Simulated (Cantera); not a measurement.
Charge: 1 mol Cu, 2.5 mol NH₃, 27 mol CO, at 0.133 bar.

These are equilibrium values from Cantera (NASA tables, ideal gas, pure condensed phases), not measurements of a reactor. Candidate condensed phases: C, C₆H₆, C₇H₈, C₈H₁₈, Cu, CuO, Cu(OH)₂, Cu₂O, H₂O; 139 gas species. Equilibrium is a limit: real reactors are often held back by kinetics, nucleation or transport.

What share of the Cu ends up in condensed phases as a function of T (K), at 1048, 1123, 1198, 1273, 1348, 1423, 1498, 1573, 1648, 1723, 1798, 1873, 1948, 2023?


| T (K) | Cu condensed (%) | as |
|---|---|---|
| 1048 | 100.0 | Cu(s) |
| 1123 | 100.0 | Cu(s) |
| 1198 | 100.0 | Cu(s) |
| 1273 | 100.0 | Cu(s) |
| 1348 | 100.0 | Cu(s) |
| 1423 | 99.9 | Cu(l) |
| 1498 | 99.8 | Cu(l) |
| 1573 | 99.4 | Cu(l) |
| 1648 | 98.1 | Cu(l) |
| 1723 | 94.9 | Cu(l) |
| 1798 | 87.2 | Cu(l) |
| 1873 | 70.4 | Cu(l) |
| 1948 | 35.4 | Cu(l) |
| 2023 | 0.0 | - |
